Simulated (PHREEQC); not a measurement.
Consider water at 46 °C with 34 mmol/kgw H3AsO3, 6.4 mmol/kgw H2SO4 and 0.043 mmol/kgw ZnSO4. Closed to the air; pH follows from the charge balance.

All values are PHREEQC results (ion-association model, wateq4f.dat), not measurements.

No solid was allowed to form.

Task: Estimate the pH, ionic strength.

Result: pH 2.07; ionic strength 0.0130 mol/kgw.

Task: In which forms is Zn present?

Result: Zn+2 73 %, ZnSO4 26 %, Zn(SO4)2-2 0.6 % of the Zn.

Away from 25 °C the constants follow the database's enthalpies or fits; those with neither stay at their 25 °C values.
